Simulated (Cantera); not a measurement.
**Dilute partial oxidation**

An isothermal, constant-pressure homogeneous reactor starts with 0.317 % C2H6, 0.654 % O2, 99.0 % N2, equivalence ratio 1.7, at 1223 K and 10.0 bar.

Computed with Cantera and GRI-Mech 3.0 (53 species, 325 reactions).

```tsv
t (s)	x C2H6	x O2	x CH4	x OH	x C2H	x CH2
3.00e-6	0.00317	0.00654	5.36e-10	1.70e-11	<1e-12	<1e-12
1.61e-5	0.00317	0.00654	1.50e-8	2.27e-10	<1e-12	<1e-12
8.66e-5	0.00317	0.00654	3.64e-7	3.25e-9	<1e-12	2.40e-12
0.000465	0.00305	0.00650	2.91e-6	1.00e-7	<1e-12	3.56e-11
0.00250	8.73e-5	0.00308	0.000326	1.01e-6	1.75e-10	1.81e-8
0.0134	9.68e-6	0.000706	0.000385	7.00e-8	1.56e-11	1.58e-9
0.0721	2.84e-6	0.000165	0.000340	6.70e-9	1.75e-12	1.25e-10
0.387	6.72e-7	3.22e-5	0.000335	9.69e-10	<1e-12	1.03e-11
2.08	1.25e-7	4.64e-6	0.000337	2.05e-10	<1e-12	<1e-12
11.2	5.00e-8	1.38e-7	0.000338	9.70e-11	<1e-12	<1e-12
60.0	5.33e-8	<1e-12	0.000342	8.76e-11	<1e-12	<1e-12
```
x: mole fraction; the columns are a selection and need not sum to one.

Equilibrium at this temperature and pressure: C2H6 <1e-12, O2 <1e-12, CH4 3.12e-9, OH 5.27e-11, C2H <1e-12, CH2 <1e-12 (gas phase only).
